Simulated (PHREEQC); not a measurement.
Dissolve 0.011 mol/kgw HF, 0.0013 mol/kgw KF and 0.00036 mol/kgw (NH4)2SiF6 at 45 °C. It is in equilibrium with CO2 at log p = 0 (atm). Otherwise closed; pH follows from the charge balance.

Computed with PHREEQC (ion-association model, phreeqc.dat).

Task: Give the saturation index SI = log(IAP/K) of Chalcedony (SiO2), Quartz (SiO2), SiO2(a) (SiO2), before anything precipitates. Which could form?

Result: Chalcedony -3.02; Quartz -2.65; SiO2(a) -3.80. All of them are undersaturated. (pH 2.80.)

At this temperature some constants are extrapolated from 25 °C, and those without enthalpy data are left unchanged. SiF6-2 is the database's only silicon fluoride.

A positive SI says that a solid can form, not how fast.
